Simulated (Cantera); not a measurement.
Premixed flame

A freely propagating, adiabatic, planar premixed flame of 7.46 % CH₄, 15.2 % O₂, 57.2 % N₂, 20.1 % H₂O, unburnt at 650 K and 5.00 bar; mixture-averaged transport, grid criteria slope 0.08 and curve 0.16, no radiation.

Model: GRI-Mech 3.0 (53 species, 325 reactions), integrated in Cantera. Burning velocities carry a grid error of a few per cent, more on coarse grids.

| z (mm) | T (K) | u (m/s) | x CH₄ | x O₂ | x H₂O | x H₂O₂ | x CH₂O | x N₂O |
|---|---|---|---|---|---|---|---|---|
| -0.688 | 651 | 0.309 | 0.0744 | 0.152 | 0.201 | 1.03e-7 | 7.77e-7 | <1e-8 |
| -0.459 | 661 | 0.314 | 0.0736 | 0.151 | 0.203 | 8.57e-7 | 8.68e-6 | <1e-8 |
| -0.344 | 685 | 0.326 | 0.0719 | 0.149 | 0.206 | 2.93e-6 | 3.58e-5 | <1e-8 |
| -0.229 | 786 | 0.376 | 0.0655 | 0.141 | 0.219 | 1.17e-5 | 0.000195 | <1e-8 |
| -0.115 | 1150 | 0.554 | 0.0430 | 0.107 | 0.258 | 2.72e-5 | 0.000879 | 5.86e-8 |
| -0.0573 | 1481 | 0.716 | 0.0219 | 0.0719 | 0.291 | 7.63e-6 | 0.000916 | 1.26e-7 |
| 0 | 1812 | 0.874 | 0.00315 | 0.0331 | 0.323 | 2.63e-6 | 0.000262 | 2.21e-7 |
| 0.0573 | 1952 | 0.936 | 4.97e-5 | 0.0159 | 0.333 | 1.03e-6 | 1.08e-5 | 3.21e-7 |
| 0.115 | 2009 | 0.960 | 5.56e-7 | 0.0113 | 0.337 | 7.36e-7 | 1.54e-7 | 3.52e-7 |
| 0.229 | 2059 | 0.981 | <1e-8 | 0.00816 | 0.342 | 4.51e-7 | <1e-8 | 3.11e-7 |
| 0.459 | 2092 | 0.996 | <1e-8 | 0.00614 | 0.345 | 2.64e-7 | <1e-8 | 2.28e-7 |
| 0.917 | 2109 | 1.00 | <1e-8 | 0.00507 | 0.347 | 1.76e-7 | <1e-8 | 1.64e-7 |
| 1.83 | 2116 | 1.01 | <1e-8 | 0.00467 | 0.348 | 1.46e-7 | <1e-8 | 1.39e-7 |
x: mole fraction of selected species; z is measured from the peak of heat release.

| Quantity | Result |
|---|---|
| laminar burning velocity | 30.8 cm/s |
| thermal thickness | 0.229 mm |
| peak x(H₂O₂) | 2.81e-5 |
| peak x(CH₂O) | 0.00102 |
| grid points | 130 |
